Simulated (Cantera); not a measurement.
Feed: 1 mol SiC, 0.42 mol H2O, a varied amount of H2, 0.28 mol CO2, at 10.0 mbar.

Method: chemical equilibrium by Gibbs-energy minimisation in Cantera with the NASA 1993 tables (ideal gas, pure condensed phases). Candidate condensed phases: C, C6H6, C7H8, C8H18, H2O, Si, SiC, SiO2; 123 gas species. The numbers say what is thermodynamically allowed, not how fast it happens.

Stable condensed phases, one row left out:

```
T in K \ n(H2) in mol
         9.8  14  19  26  35  49  67  93 130 180 240 340 460
   2198    A   A   A   A   A   A   A   A   B   B   B   B   B
   2173    A   A   A   A   A   A   A   A   A   B   B   B   B
   2148    A   A   A   A   A   A   A   A   A   A   B   B   B
   2123    A   A   A   A   A   A   A   A   A   A   A   B   B
   2098    A   A   A   A   A   A   A   A   A   A   A   A   B
   2048    A   A   A   A   A   A   A   A   A   A   A   A   A
   2023    A   A   A   A   A   A   A   A   A   A   A   A   A
   1998    A   A   A   A   A   A   A   A   A   A   A   A   A
```

A: SiC; B: gas only.

### Question
Give the row for 2073 K.

### Answer
9.8: SiC; 14: SiC; 19: SiC; 26: SiC; 35: SiC; 49: SiC; 67: SiC; 93: SiC; 130: SiC; 180: SiC; 240: SiC; 340: SiC; 460: SiC.
